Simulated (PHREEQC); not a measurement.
Make-up at 20 °C: 0.04 mol/kgw ZnSO4, 0.00049 mol/kgw NiCl2, 0.051 mol/kgw HCl and 0.00025 mol/kgw NaCl. Closed to the air; pH follows from the charge balance.

The numbers come from PHREEQC with the ion-association model, wateq4f.dat.

Task: Give the saturation index SI = log(IAP/K) of Morenosite (NiSO4:7H2O), Goslarite (ZnSO4:7H2O), before anything precipitates. Which could form?

Result: Morenosite -3.86; Goslarite -2.35. All of them are undersaturated. (pH 1.53.)

A positive SI says that a solid can form, not how fast.
